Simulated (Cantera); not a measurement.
Cantera with NASA thermochemical tables; ideal gases at 1 bar, condensed phases pure. Values are per mole of reaction as written; species without (g) are pure solids or liquids, kept so even where they would boil at 1 bar.

7 Zr + 4 NO2(g) + 6 H2O(g) → 7 ZrO2 + 4 NH3(g)

```json
[
 {"T (K)": "723", "ΔH° (kJ)": "-6524.8", "ΔS° (J/K)": "-1190.1", "ΔG° (kJ)": "-5664.4", "log10 K": "409.23", "condensed phases": "Zr(α), ZrO2(monoclinic)"},
 {"T (K)": "798", "ΔH° (kJ)": "(withheld)", "ΔS° (J/K)": "(withheld)", "ΔG° (kJ)": "(withheld)", "log10 K": "(withheld)", "condensed phases": "Zr(α), ZrO2(monoclinic)"},
 {"T (K)": "873", "ΔH° (kJ)": "-6512.6", "ΔS° (J/K)": "-1174.8", "ΔG° (kJ)": "-5487.0", "log10 K": "328.30", "condensed phases": "Zr(α), ZrO2(monoclinic)"},
 {"T (K)": "948", "ΔH° (kJ)": "(withheld)", "ΔS° (J/K)": "(withheld)", "ΔG° (kJ)": "(withheld)", "log10 K": "(withheld)", "condensed phases": "Zr(α), ZrO2(monoclinic)"},
 {"T (K)": "1023", "ΔH° (kJ)": "(withheld)", "ΔS° (J/K)": "(withheld)", "ΔG° (kJ)": "(withheld)", "log10 K": "(withheld)", "condensed phases": "Zr(α), ZrO2(monoclinic)"},
 {"T (K)": "1098", "ΔH° (kJ)": "-6495.0", "ΔS° (J/K)": "-1156.8", "ΔG° (kJ)": "-5224.8", "log10 K": "248.55", "condensed phases": "Zr(α), ZrO2(monoclinic)"},
 {"T (K)": "1173", "ΔH° (kJ)": "-6516.4", "ΔS° (J/K)": "-1175.7", "ΔG° (kJ)": "-5137.3", "log10 K": "228.76", "condensed phases": "Zr(β), ZrO2(monoclinic)"}
]
```

**Question.** What belongs in the gaps?

**Answer.** 
- 798, ΔH° (kJ): -6518.7
- 798, ΔS° (J/K): -1182.1
- 798, ΔG° (kJ): -5575.4
- 798, log10 K: 364.94
- 948, ΔH° (kJ): -6506.6
- 948, ΔS° (J/K): -1168.2
- 948, ΔG° (kJ): -5399.2
- 948, log10 K: 297.49
- 1023, ΔH° (kJ): -6500.7
- 1023, ΔS° (J/K): -1162.2
- 1023, ΔG° (kJ): -5311.8
- 1023, log10 K: 271.22
